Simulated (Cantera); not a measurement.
An isothermal, constant-pressure homogeneous reactor starts with C2H6 : O2 : N2 = 0.019 : 0.03 : 1 (molar parts), equivalence ratio 2.2, at 1050 K and 760 Torr. Integrator tolerance rtol = 1e-08.

Computed with Cantera and GRI-Mech 3.0 (53 species, 325 reactions). The temperature is held fixed by assumption; the heat of reaction is taken as removed at once.

Task: What does this change do: C2H6 0.019 to 0.14 parts?

Result: 
| quantity | before | after |
|---|---|---|
| x(C2H6) at 3.00 s | 5.42e-5 (gas-phase equilibrium <1e-12) | 0.00866 (gas-phase equilibrium 0.000224) |
| x(O2) at 3.00 s | 7.06e-6 (gas-phase equilibrium <1e-12) | <1e-12 (gas-phase equilibrium <1e-12) |
| x(CO2) at 3.00 s | 0.00182 (gas-phase equilibrium 0.00865) | 0.000197 (gas-phase equilibrium 1.02e-7) |
| x(N2O) at 3.00 s | 5.17e-9 (gas-phase equilibrium <1e-12) | 5.28e-9 (gas-phase equilibrium <1e-12) |
| x(C2H) at 3.00 s | <1e-12 (gas-phase equilibrium <1e-12) | <1e-12 (gas-phase equilibrium <1e-12) |
GRI-Mech 3.0 stops at C3 and has no aromatics, soot or wall deposition, so with more carbon than oxygen in the feed, carbon stays in small species such as C2H2 where larger ones or solid carbon would form.
